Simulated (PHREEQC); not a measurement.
Part of a PHREEQC output (ion-association model, wateq4f.dat) (species under 1e-09 mol/kgw left out):

```
Initial solution 1.

-----------------------------Solution composition------------------------------

	Elements           Molality       Moles

	Ag                2.000e-02   2.000e-02
	Cu(2)             2.000e-02   2.000e-02
	K                 1.100e-04   1.100e-04
	N(5)              4.011e-02   4.011e-02
	S(6)              1.000e-02   1.000e-02

----------------------------Description of solution----------------------------

                                       pH  =   4.740      Charge balance
                                       pe  =   4.000
                        Activity of water  =   0.999
                 Ionic strength (mol/kgw)  =   7.473e-02
                       Mass of water (kg)  =   1.000e+00
                 Total alkalinity (eq/kg)  =   2.537e-15
                       Temperature (°C)  =  20.00
                  Electrical balance (eq)  =   4.307e-15
 Percent error, 100*(Cat-|An|)/(Cat+|An|)  =   0.00
                               Iterations  =   9
                                  Total H  = 1.110125e+02
                                  Total O  = 5.566657e+01

----------------------------Distribution of species----------------------------

                                               Log       Log       Log    mole V
   Species          Molality    Activity  Molality  Activity     Gamma  cm³/mol

   H+              2.170e-05   1.819e-05    -4.664    -4.740    -0.077      0.00
   H2O             5.551e+01   9.985e-01     1.744    -0.001     0.000     18.05
Ag            2.000e-02
   Ag+             1.892e-02   1.512e-02    -1.723    -1.820    -0.097     (0)
   AgSO4-          8.437e-04   6.745e-04    -3.074    -3.171    -0.097     (0)
   AgNO3           2.365e-04   2.407e-04    -3.626    -3.619     0.007     (0)
Cu(2)         2.000e-02
   Cu+2            1.662e-02   7.258e-03    -1.779    -2.139    -0.360     (0)
   CuSO4           3.358e-03   3.416e-03    -2.474    -2.466     0.007     (0)
   Cu2(OH)2+2      1.026e-05   4.191e-06    -4.989    -5.378    -0.389     (0)
   CuOH+           5.036e-06   3.984e-06    -5.298    -5.400    -0.102     (0)
   Cu(OH)2         4.490e-07   4.568e-07    -6.348    -6.340     0.007     (0)
K             1.100e-04
   K+              1.084e-04   8.527e-05    -3.965    -4.069    -0.104     (0)
   KSO4-           1.622e-06   1.309e-06    -5.790    -5.883    -0.093     (0)
N(5)          4.011e-02
   NO3-            3.987e-02   3.103e-02    -1.399    -1.508    -0.109     (0)
   AgNO3           2.365e-04   2.407e-04    -3.626    -3.619     0.007     (0)
S(6)          1.000e-02
   SO4-2           5.792e-03   2.387e-03    -2.237    -2.622    -0.385     (0)
   CuSO4           3.358e-03   3.416e-03    -2.474    -2.466     0.007     (0)
   AgSO4-          8.437e-04   6.745e-04    -3.074    -3.171    -0.097     (0)
   HSO4-           4.762e-06   3.795e-06    -5.322    -5.421    -0.099     (0)
   KSO4-           1.622e-06   1.309e-06    -5.790    -5.883    -0.093     (0)

------------------------------Saturation indices-------------------------------

  Phase               SI** log IAP   log K(293 K,   1 atm)

  Ag2O             -6.87      5.84   12.71  Ag2O
  AgMetal           8.01     -5.82  -13.83  Ag
  Antlerite         1.63      9.92    8.29  Cu3(OH)4SO4
  Brochantite       1.92     17.26   15.34  Cu4(OH)6SO4
  Chalcanthite     -2.11     -4.76   -2.66  CuSO4:5H2O
  Cu(OH)2          -1.49      7.34    8.83  Cu(OH)2
  Cu2(OH)3NO3      -1.03      8.43    9.46  Cu2(OH)3NO3
  CuOCuSO4         -9.40      2.58   11.97  CuO:CuSO4
  CuSO4            -8.00     -4.76    3.24  CuSO4
  H2(g)           -17.48    -20.61   -3.13  H2
  H2O(g)           -1.64     -0.00    1.64  H2O
  Langite          -0.03     17.26   17.29  Cu4(OH)6SO4:H2O
  O2(g)           -49.95    -52.81   -2.85  O2
  Tenorite         -0.47      7.34    7.81  CuO

**For a gas, SI = log10(fugacity). Fugacity = pressure * phi / 1 atm.
  For ideal gases, phi = 1.
```

Problem. What share of the Ag does its main species hold, and what mean charge does dissolved Ag carry?

Solution. Ag+ holds 95 % of the Ag; over all its species the charge per Ag is 0.90.

Precipitation was switched off in this run. The solution is supersaturated, for example in Antlerite, Brochantite, so a real one may precipitate; this is no full list. Rows of some solids may be left out of the saturation table. The pe isn't typed and stays at its default of 4, so the indices of metals, sulfur and redox gases mean little.
